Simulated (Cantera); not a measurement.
**Reactions in the system C-H-O-Ti**

Source: NASA polynomial tables (part measured, part estimated), evaluated in Cantera. Values are per mole of reaction as written; species without (g) are pure solids or liquids, kept so even where they would boil at 1 bar. TiO: taken at fixed stoichiometry.

2 H₂O(g) + 3 TiO + C = CH₄(g) + Ti₃O₅

| T (K) | ΔH° (kJ) | ΔS° (J/K) | ΔG° (kJ) | log10 K | condensed phases |
|---|---|---|---|---|---|
| 300 | -422.1 | -172.0 | -370.5 | 64.51 | TiO(s), C(graphite), Ti₃O₅(s) |
| 1823 | -419.6 | -149.7 | -146.7 | 4.20 | TiO(s), C(graphite), Ti₃O₅(s) |
| 1973 | -419.5 | -149.7 | -124.2 | 3.29 | TiO(s), C(graphite), Ti₃O₅(s) |
| 2123 | -369.8 | -126.2 | -101.8 | 2.50 | TiO(l), C(graphite), Ti₃O₅(l) |
| 2273 | -363.9 | -123.6 | -83.0 | 1.91 | TiO(l), C(graphite), Ti₃O₅(l) |
| 2423 | -358.1 | -121.1 | -64.7 | 1.39 | TiO(l), C(graphite), Ti₃O₅(l) |
| 2573 | -352.2 | -118.7 | -46.7 | 0.95 | TiO(l), C(graphite), Ti₃O₅(l) |
| 2723 | -346.4 | -116.5 | -29.0 | 0.56 | TiO(l), C(graphite), Ti₃O₅(l) |
| 2873 | -340.6 | -114.5 | -11.7 | 0.21 | TiO(l), C(graphite), Ti₃O₅(l) |
